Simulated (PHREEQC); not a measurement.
Consider water at 20 °C with 2.7 mol KCl, 0.045 mol MgSO4 and 8e-05 mol Na2SiO3 per kg of water. Closed to the air; pH follows from the charge balance.

The numbers come from PHREEQC with the Pitzer model, pitzer.dat.

Task: Give the saturation index SI = log(IAP/K) of Arcanite (K2SO4), Carnallite (KMgCl3:6H2O), Kieserite (MgSO4:H2O), Epsomite (MgSO4:7H2O), before anything precipitates. Which could form?

Result: Arcanite -0.57; Carnallite -5.82; Kieserite -4.64; Epsomite -3.18. All of them are undersaturated. (pH 9.68.)

In brines, pH and single-ion activities rest on the MacInnes convention.
